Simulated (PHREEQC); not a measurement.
PHREEQC input (ion-association model, wateq4f.dat):

```
SOLUTION 1
  temp 20
  units mmol/kgw
  pH 7 charge
  Cl 76
  Zn 38
  Na 0.031
END
```

Output (species under 1e-08 mol/kgw left out):

```
Initial solution 1.

-----------------------------Solution composition------------------------------

	Elements           Molality       Moles

	Cl                7.600e-02   7.600e-02
	Na                3.100e-05   3.100e-05
	Zn                3.800e-02   3.800e-02

----------------------------Description of solution----------------------------

                                       pH  =   5.921      Charge balance
                                       pe  =   4.000
                        Activity of water  =   0.998
                 Ionic strength (mol/kgw)  =   1.092e-01
                       Mass of water (kg)  =   1.000e+00
                 Total alkalinity (eq/kg)  =   3.100e-05
                       Temperature (°C)  =  20.00
                  Electrical balance (eq)  =   7.847e-12
 Percent error, 100*(Cat-|An|)/(Cat+|An|)  =   0.00
                               Iterations  =   6
                                  Total H  = 1.110125e+02
                                  Total O  = 5.550625e+01

----------------------------Distribution of species----------------------------

                                               Log       Log       Log    mole V
   Species          Molality    Activity  Molality  Activity     Gamma  cm³/mol

   H+              1.459e-06   1.200e-06    -5.836    -5.921    -0.085      0.00
   H2O             5.551e+01   9.981e-01     1.744    -0.001     0.000     18.05
Cl            7.600e-02
   Cl-             7.356e-02   5.586e-02    -1.133    -1.253    -0.120     (0)
   ZnCl+           2.204e-03   1.685e-03    -2.657    -2.773    -0.117     (0)
   ZnCl2           9.417e-05   9.657e-05    -4.026    -4.015     0.011     (0)
   ZnOHCl          2.104e-05   2.157e-05    -4.677    -4.666     0.011     (0)
   ZnCl3-          7.679e-06   5.870e-06    -5.115    -5.231    -0.117     (0)
   ZnCl4-2         4.285e-07   1.578e-07    -6.368    -6.802    -0.434     (0)
Na            3.100e-05
   Na+             3.100e-05   2.415e-05    -4.509    -4.617    -0.108     (0)
Zn            3.800e-02
   Zn+2            3.566e-02   1.403e-02    -1.448    -1.853    -0.405     (0)
   ZnCl+           2.204e-03   1.685e-03    -2.657    -2.773    -0.117     (0)
   ZnCl2           9.417e-05   9.657e-05    -4.026    -4.015     0.011     (0)
   ZnOHCl          2.104e-05   2.157e-05    -4.677    -4.666     0.011     (0)
   ZnOH+           1.118e-05   8.695e-06    -4.952    -5.061    -0.109     (0)
   ZnCl3-          7.679e-06   5.870e-06    -5.115    -5.231    -0.117     (0)
   ZnCl4-2         4.285e-07   1.578e-07    -6.368    -6.802    -0.434     (0)
   Zn(OH)2         1.191e-07   1.221e-07    -6.924    -6.913     0.011     (0)

------------------------------Saturation indices-------------------------------

  Phase               SI** log IAP   log K(293 K,   1 atm)

  H2(g)           -19.84    -22.97   -3.13  H2
  H2O(g)           -1.64     -0.00    1.64  H2O
  Halite           -7.44     -5.87    1.57  NaCl
  O2(g)           -45.23    -48.08   -2.85  O2
  Zincite(c)       -1.43      9.99   11.41  ZnO
  Zn(OH)2-a        -2.46      9.99   12.45  Zn(OH)2
  Zn(OH)2-b        -1.76      9.99   11.75  Zn(OH)2
  Zn(OH)2-c        -2.21      9.99   12.20  Zn(OH)2
  Zn(OH)2-e        -1.51      9.99   11.50  Zn(OH)2
  Zn(OH)2-g        -1.72      9.99   11.71  Zn(OH)2
  Zn2(OH)3Cl       -2.40     12.80   15.20  Zn2(OH)3Cl
  Zn5(OH)8Cl2      -2.91     35.59   38.50  Zn5(OH)8Cl2
  ZnCl2           -11.61     -4.36    7.25  ZnCl2
  ZnMetal         -36.07     -9.85   26.22  Zn
  ZnO(a)           -1.32      9.99   11.31  ZnO

**For a gas, SI = log10(fugacity). Fugacity = pressure * phi / 1 atm.
  For ideal gases, phi = 1.
```

Precipitation was switched off in this run. Rows of some solids may be left out of the saturation table. The pe isn't typed and stays at its default of 4, so the indices of metals, sulfur and redox gases mean little.
